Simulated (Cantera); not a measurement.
A Cantera script and what it prints.

```python
import numpy as np
import cantera as ct

gas_names = [...]  # 109 gases of nasa_gas.yaml made of C, Cl, H, Si
cond_names = """
    C(gr) C6H6(L) C7H8(L) C8H18(L),n-octa Si(cr) Si(L) SiC(b)
""".split()


# ... load() reads the species with a 1 bar reference pressure and builds the phases ...
atoms = {
    'SiCl4': {'Si': 1, 'CL': 4},
    'C3H8': {'C': 3, 'H': 8},
    'H2': {'H': 2},
    'CH4': {'C': 1, 'H': 4},
}
top_T = {'C(gr)': 4500, 'SiC(b)': 3050}  # K; cautious upper limits of use, not melting points


# ... equilibrate(T, P, feed) seeds the gas with the atoms and calls Mixture.equilibrate('TP', solver="gibbs", rtol=1e-10, max_steps=50000) ...
results = []
P = 1600  # Pa
for T in [1300, 1400, 1500, 1600, 1700, 1800, 1900, 2000, 2100, 2200, 2300, 2400, 2500, 2600]:
    for m in [0.071, 0.097, 0.13, 0.18, 0.24, 0.33, 0.45, 0.61, 0.83, 1.1]:
        feed = {'SiCl4': 1, 'C3H8': 0.04, 'H2': 2.5, 'CH4': m}  # mol
        mix = equilibrate(T, P, feed)
        results.append((T, P, feed, dict(zip(mix.species_names, mix.species_moles))))

for T, P, feed, n in results:
    print(f"{T:7g} {feed['CH4']:10.4g}  " + (" + ".join(c for c in cond_names if n.get(c, 0) > 1e-12) or "gas only"))
```

Output:

```
   1300      0.071  SiC(b)
   1300      0.097  SiC(b)
   1300       0.13  SiC(b)
   1300       0.18  SiC(b)
   1300       0.24  SiC(b)
   1300       0.33  SiC(b)
   1300       0.45  SiC(b)
   1300       0.61  C(gr) + SiC(b)
   1300       0.83  C(gr) + SiC(b)
   1300        1.1  C(gr) + SiC(b)
   1400      0.071  SiC(b)
   1400      0.097  SiC(b)
   1400       0.13  SiC(b)
   1400       0.18  SiC(b)
   1400       0.24  SiC(b)
   1400       0.33  SiC(b)
   1400       0.45  SiC(b)
   1400       0.61  SiC(b)
   1400       0.83  C(gr) + SiC(b)
   1400        1.1  C(gr) + SiC(b)
   1500      0.071  SiC(b)
   1500      0.097  SiC(b)
   1500       0.13  SiC(b)
   1500       0.18  SiC(b)
   1500       0.24  SiC(b)
   1500       0.33  SiC(b)
   1500       0.45  SiC(b)
   1500       0.61  SiC(b)
   1500       0.83  C(gr) + SiC(b)
   1500        1.1  C(gr) + SiC(b)
   1600      0.071  SiC(b)
   1600      0.097  SiC(b)
   1600       0.13  SiC(b)
   1600       0.18  SiC(b)
   1600       0.24  SiC(b)
   1600       0.33  SiC(b)
   1600       0.45  SiC(b)
   1600       0.61  SiC(b)
   1600       0.83  C(gr) + SiC(b)
   1600        1.1  C(gr) + SiC(b)
   1700      0.071  SiC(b)
   1700      0.097  SiC(b)
   1700       0.13  SiC(b)
   1700       0.18  SiC(b)
   1700       0.24  SiC(b)
   1700       0.33  SiC(b)
   1700       0.45  SiC(b)
   1700       0.61  C(gr) + SiC(b)
   1700       0.83  C(gr) + SiC(b)
   1700        1.1  C(gr) + SiC(b)
   1800      0.071  SiC(b)
   1800      0.097  SiC(b)
   1800       0.13  SiC(b)
   1800       0.18  SiC(b)
   1800       0.24  SiC(b)
   1800       0.33  SiC(b)
   1800       0.45  SiC(b)
   1800       0.61  C(gr) + SiC(b)
   1800       0.83  C(gr) + SiC(b)
   1800        1.1  C(gr) + SiC(b)
   1900      0.071  SiC(b)
   1900      0.097  SiC(b)
   1900       0.13  SiC(b)
   1900       0.18  SiC(b)
   1900       0.24  SiC(b)
   1900       0.33  SiC(b)
   1900       0.45  C(gr) + SiC(b)
   1900       0.61  C(gr) + SiC(b)
   1900       0.83  C(gr) + SiC(b)
   1900        1.1  C(gr) + SiC(b)
   2000      0.071  SiC(b)
   2000      0.097  SiC(b)
   2000       0.13  SiC(b)
   2000       0.18  SiC(b)
   2000       0.24  SiC(b)
   2000       0.33  C(gr) + SiC(b)
   2000       0.45  C(gr) + SiC(b)
   2000       0.61  C(gr) + SiC(b)
   2000       0.83  C(gr) + SiC(b)
   2000        1.1  C(gr) + SiC(b)
   2100      0.071  SiC(b)
   2100      0.097  SiC(b)
   2100       0.13  SiC(b)
   2100       0.18  SiC(b)
   2100       0.24  C(gr) + SiC(b)
   2100       0.33  C(gr) + SiC(b)
   2100       0.45  C(gr) + SiC(b)
   2100       0.61  C(gr) + SiC(b)
   2100       0.83  C(gr) + SiC(b)
   2100        1.1  C(gr) + SiC(b)
   2200      0.071  SiC(b)
   2200      0.097  SiC(b)
   2200       0.13  SiC(b)
   2200       0.18  C(gr) + SiC(b)
   2200       0.24  C(gr) + SiC(b)
   2200       0.33  C(gr) + SiC(b)
   2200       0.45  C(gr) + SiC(b)
   2200       0.61  C(gr) + SiC(b)
   2200       0.83  C(gr) + SiC(b)
   2200        1.1  C(gr) + SiC(b)
   2300      0.071  C(gr) + SiC(b)
   2300      0.097  C(gr) + SiC(b)
   2300       0.13  C(gr) + SiC(b)
   2300       0.18  C(gr) + SiC(b)
   2300       0.24  C(gr) + SiC(b)
   2300       0.33  C(gr) + SiC(b)
   2300       0.45  C(gr) + SiC(b)
   2300       0.61  C(gr) + SiC(b)
   2300       0.83  C(gr) + SiC(b)
   2300        1.1  C(gr) + SiC(b)
   2400      0.071  C(gr)
   2400      0.097  C(gr)
   2400       0.13  C(gr)
   2400       0.18  C(gr)
   2400       0.24  C(gr)
   2400       0.33  C(gr)
   2400       0.45  C(gr) + SiC(b)
   2400       0.61  C(gr) + SiC(b)
   2400       0.83  C(gr) + SiC(b)
   2400        1.1  C(gr) + SiC(b)
   2500      0.071  C(gr)
   2500      0.097  C(gr)
   2500       0.13  C(gr)
   2500       0.18  C(gr)
   2500       0.24  C(gr)
   2500       0.33  C(gr)
   2500       0.45  C(gr)
   2500       0.61  C(gr)
   2500       0.83  C(gr)
   2500        1.1  C(gr)
   2600      0.071  gas only
   2600      0.097  gas only
   2600       0.13  gas only
   2600       0.18  gas only
   2600       0.24  C(gr)
   2600       0.33  C(gr)
   2600       0.45  C(gr)
   2600       0.61  C(gr)
   2600       0.83  C(gr)
   2600        1.1  C(gr)
```

Method: chemical equilibrium by Gibbs-energy minimisation in Cantera with the NASA 1993 tables (ideal gas, pure condensed phases). The tables' values for SiCl3 are old estimates.
